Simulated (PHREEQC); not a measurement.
A solution holds 0.83 mmol/kgw HF, 0.037 mmol/kgw NaF and 0.048 mmol/kgw H2SiF6, at 80 °C. It is in equilibrium with CO2 at log p = -3.5 (atm). Otherwise closed; pH follows from the charge balance.

All values are PHREEQC results (ion-association model, phreeqc.dat), not measurements.

**Question.** Give the saturation index SI = log(IAP/K) of Quartz (SiO2), Chalcedony (SiO2), SiO2(a) (SiO2), before anything precipitates. Which could form?

**Answer.** Quartz -1.02; Chalcedony -1.31; SiO2(a) -1.99. All of them are undersaturated. (pH 3.41.)

Away from 25 °C the constants follow the database's enthalpies or fits; those with neither stay at their 25 °C values. SiF6-2 is the database's only silicon fluoride.

A positive SI says that a solid can form, not how fast.
